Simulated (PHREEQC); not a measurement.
1 kg of water holding 0.01 mol H3BO3 and 0.02 mol MgCl2 is evaporated at 20 °C; the solids stay in contact with the brine. No CO2 enters from the air. Only these solids could form: Bischofite, Brucite, Boric_acid,s, MgCl2_4H2O.

All values are PHREEQC results (Pitzer model, pitzer.dat), not measurements.

```tsv
water left (kg)	ionic strength	water activity	Boric_acid,s (mol)	Cl in solution (mol/kgw)
1	0.0600	0.999	0	0.0400
0.5552	0.108	0.998	0	0.0720
0.2533	0.237	0.996	0	0.158
0.1407	0.427	0.992	0	0.284
0.06418	0.935	0.982	0	0.623
0.03564	1.68	0.965	0	1.12
0.01979	3.03	0.929	0	2.02
0.00903	6.64	0.810	0.00623	4.43
0.005012	12.0	0.568	0.00890	7.98
```

Boric_acid,s from water left = 0.01627 kg (pH 3.19).
